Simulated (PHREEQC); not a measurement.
Part of a PHREEQC output (ion-association model, phreeqc.dat) (species under 1e-09 mol/kgw left out):

```
Initial solution 1.

-----------------------------Solution composition------------------------------

	Elements           Molality       Moles

	F                 1.400e-04   1.400e-04
	K                 6.200e-02   6.200e-02
	Na                1.400e-04   1.400e-04
	P                 6.200e-02   6.200e-02

----------------------------Description of solution----------------------------

                                       pH  =   4.526      Charge balance
                                       pe  =   4.000
    Specific Conductance (µS/cm,  20°C)  = 5020
                        Density (g/cm³)  =   1.00399
                               Volume (L)  =   1.00444
                        Activity of water  =   0.998
                 Ionic strength (mol/kgw)  =   6.240e-02
                       Mass of water (kg)  =   1.000e+00
                 Total alkalinity (eq/kg)  =  -1.740e-10
                       Temperature (°C)  =  20.00
                  Electrical balance (eq)  =   4.112e-10
 Percent error, 100*(Cat-|An|)/(Cat+|An|)  =   0.00
                               Iterations  =  11
                                  Total H  = 1.111364e+02
                                  Total O  = 5.575422e+01

----------------------------Distribution of species----------------------------

                                               Log       Log       Log    mole V
   Species          Molality    Activity  Molality  Activity     Gamma  cm³/mol

   H+              3.526e-05   2.982e-05    -4.453    -4.526    -0.073      0.00
   H2O             5.551e+01   9.979e-01     1.744    -0.001     0.000     18.05
F             1.400e-04
   F-              1.356e-04   1.082e-04    -3.868    -3.966    -0.098     -1.19
   HF              4.362e-06   4.425e-06    -5.360    -5.354     0.006     12.26
   NaF             6.988e-09   7.089e-09    -8.156    -8.149     0.006      7.06
   HF2-            2.175e-09   1.762e-09    -8.662    -8.754    -0.092     22.01
K             6.200e-02
   K+              6.199e-02   4.955e-02    -1.208    -1.305    -0.097      9.01
   KHPO4-          1.203e-05   9.836e-06    -4.920    -5.007    -0.088     38.75
Na            1.400e-04
   Na+             1.400e-04   1.139e-04    -3.854    -3.944    -0.090     -1.45
   NaHPO4-         2.766e-08   2.260e-08    -7.558    -7.646    -0.088     37.81
   NaF             6.988e-09   7.089e-09    -8.156    -8.149     0.006      7.06
P             6.200e-02
   H2PO4-          6.155e-02   5.031e-02    -1.211    -1.298    -0.088     33.58
   HPO4-2          2.325e-04   1.018e-04    -3.634    -3.992    -0.359      7.64
   H3PO4           2.049e-04   2.079e-04    -3.688    -3.682     0.006     47.12
   KHPO4-          1.203e-05   9.836e-06    -4.920    -5.007    -0.088     38.75
   NaHPO4-         2.766e-08   2.260e-08    -7.558    -7.646    -0.088     37.81

------------------------------Saturation indices-------------------------------

  Phase               SI** log IAP   log K(293 K,   1 atm)

  H2(g)           -17.09    -20.18   -3.09  H2
  H2O(g)           -1.63     -0.00    1.63  H2O
  O2(g)           -50.81    -53.66   -2.85  O2

**For a gas, SI = log10(fugacity). Fugacity = pressure * phi / 1 atm.
  For ideal gases, phi = 1.
```

### Question
What share of the F does its main species hold, and what mean charge does dissolved F carry?

### Answer
F- holds 97 % of the F; over all its species the charge per F is -0.97.

Precipitation was switched off in this run. Rows of some solids may be left out of the saturation table. The pe isn't typed and stays at its default of 4, so the indices of metals, sulfur and redox gases mean little.
